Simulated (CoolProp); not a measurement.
A single-stage vapour-compression cycle with the fluid: evaporating at 233.15 K (dew point), condensing at 260.15 K (bubble point), superheat 5 K, subcooling 0 K, compressor efficiency 0.9, no pressure losses. The same conditions are run with several fluids, on thermodynamics alone (safety and materials aside).

Values from CoolProp's reference Helmholtz-energy equation of state of each fluid (R134a: Tillner-Roth 1994; sulfur dioxide: Gao 2016; CHF3 (R23): Penoncello 2003; R142b: Lemmon 2006; chlorine: Thol 2021; nitrous oxide: Lemmon 2006).

Question: Rank R134a, sulfur dioxide, CHF3 (R23), R142b, chlorine, nitrous oxide by cooling COP, highest first.

Answer: R142b (7.10), R134a (7.01), chlorine (6.85), sulfur dioxide (6.80), nitrous oxide (6.40), CHF3 (R23) (6.34)

| fluid | pressure ratio | discharge temperature (K) | refrigerating effect (kJ/kg) | volumetric capacity (kJ/m³) |
|---|---|---|---|---|
| R134a | 3.47 | 277.7 | 195 | 527 |
| sulfur dioxide | 4.10 | 330.2 | 381 | 269 |
| CHF3 (R23) | 2.44 | 286.1 | 164 | 4740 |
| R142b | 3.63 | 279.2 | 211 | 259 |
| chlorine | 3.05 | 322.7 | 267 | 752 |
| nitrous oxide | 2.34 | 295.8 | 264 | 6230 |
